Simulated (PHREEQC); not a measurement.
PHREEQC input (ion-association model, phreeqc.dat):

```
SOLUTION 1
  temp 25
  units mol/kgw
  pH 7 charge
  Na 0.09207
  Cl 7e-05
END
```

Output (species under 1e-08 mol/kgw left out):

```
Initial solution 1.

-----------------------------Solution composition------------------------------

	Elements           Molality       Moles

	Cl                7.000e-05   7.000e-05
	Na                9.207e-02   9.207e-02

----------------------------Description of solution----------------------------

                                       pH  =  12.845      Charge balance
                                       pe  =   4.000
    Specific Conductance (µS/cm,  25°C)  = 19125
                        Density (g/cm³)  =   1.00116
                               Volume (L)  =   1.00252
                        Activity of water  =   0.997
                 Ionic strength (mol/kgw)  =   9.207e-02
                       Mass of water (kg)  =   1.000e+00
                 Total alkalinity (eq/kg)  =   9.200e-02
                       Temperature (°C)  =  25.00
                  Electrical balance (eq)  =  -2.622e-11
 Percent error, 100*(Cat-|An|)/(Cat+|An|)  =  -0.00
                               Iterations  =   9
                                  Total H  = 1.111044e+02
                                  Total O  = 5.559822e+01

----------------------------Distribution of species----------------------------

                                               Log       Log       Log    mole V
   Species          Molality    Activity  Molality  Activity     Gamma  cm³/mol

   OH-             9.200e-02   7.064e-02    -1.036    -1.151    -0.115     -3.75
   H2O             5.551e+01   9.969e-01     1.744    -0.001     0.000     18.07
Cl            7.000e-05
   Cl-             7.000e-05   5.408e-05    -4.155    -4.267    -0.112     18.33
Na            9.207e-02
   Na+             9.207e-02   7.272e-02    -1.036    -1.138    -0.102     -1.11

------------------------------Saturation indices-------------------------------

  Phase               SI** log IAP   log K(298 K,   1 atm)

  H2(g)           -33.74    -36.84   -3.10  H2
  H2O(g)           -1.50     -0.00    1.50  H2O
  Halite           -6.98     -5.41    1.57  NaCl
  O2(g)           -15.81    -18.70   -2.89  O2

**For a gas, SI = log10(fugacity). Fugacity = pressure * phi / 1 atm.
  For ideal gases, phi = 1.
```

Precipitation was switched off in this run. Complexes and solids missing from the database can't appear. Rows of some solids may be left out of the saturation table. The pe isn't typed and stays at its default of 4, so the indices of metals, sulfur and redox gases mean little.
